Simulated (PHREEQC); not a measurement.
PHREEQC input (ion-association model, phreeqc.dat):

```
SOLUTION 1
  temp 20
  units mol/kgw
  pH 7 charge
  Cl 0.28
  N(-3) 0.3015
END
```

Output (species under 1e-08 mol/kgw left out):

```
Initial solution 1.

-----------------------------Solution composition------------------------------

	Elements           Molality       Moles

	Cl                2.800e-01   2.800e-01
	N(-3)             3.015e-01   3.015e-01

----------------------------Description of solution----------------------------

                                       pH  =   8.500      Charge balance
                                       pe  =   4.000
    Specific Conductance (µS/cm,  20°C)  = 28637
                        Density (g/cm³)  =   1.00278
                               Volume (L)  =   1.01253
                        Activity of water  =   0.990
                 Ionic strength (mol/kgw)  =   2.800e-01
                       Mass of water (kg)  =   1.000e+00
                 Total alkalinity (eq/kg)  =   2.150e-02
                       Temperature (°C)  =  20.00
                  Electrical balance (eq)  =   8.756e-17
 Percent error, 100*(Cat-|An|)/(Cat+|An|)  =   0.00
                               Iterations  =   8
                                  Total H  = 1.121969e+02
                                  Total O  = 5.550622e+01

----------------------------Distribution of species----------------------------

                                               Log       Log       Log    mole V
   Species          Molality    Activity  Molality  Activity     Gamma  cm³/mol

   OH-             3.147e-06   2.144e-06    -5.502    -5.669    -0.167     -3.58
   H2O             5.551e+01   9.901e-01     1.744    -0.004     0.000     18.05
Cl            2.800e-01
   Cl-             2.800e-01   1.939e-01    -0.553    -0.712    -0.159     18.35
N(-3)         3.015e-01
   NH4+            2.800e-01   1.822e-01    -0.553    -0.740    -0.187     18.12
   NH3             2.150e-02   2.293e-02    -1.668    -1.640     0.028     24.19

------------------------------Saturation indices-------------------------------

  Phase               SI** log IAP   log K(293 K,   1 atm)

  H2(g)           -25.04    -28.13   -3.09  H2
  H2O(g)           -1.64     -0.00    1.63  H2O
  NH3(g)           -3.54     -1.64    1.90  NH3
  O2(g)           -34.92    -37.77   -2.85  O2

**For a gas, SI = log10(fugacity). Fugacity = pressure * phi / 1 atm.
  For ideal gases, phi = 1.
```

Precipitation was switched off in this run. Rows of some solids may be left out of the saturation table. The pe isn't typed and stays at its default of 4, so the indices of metals, sulfur and redox gases mean little.
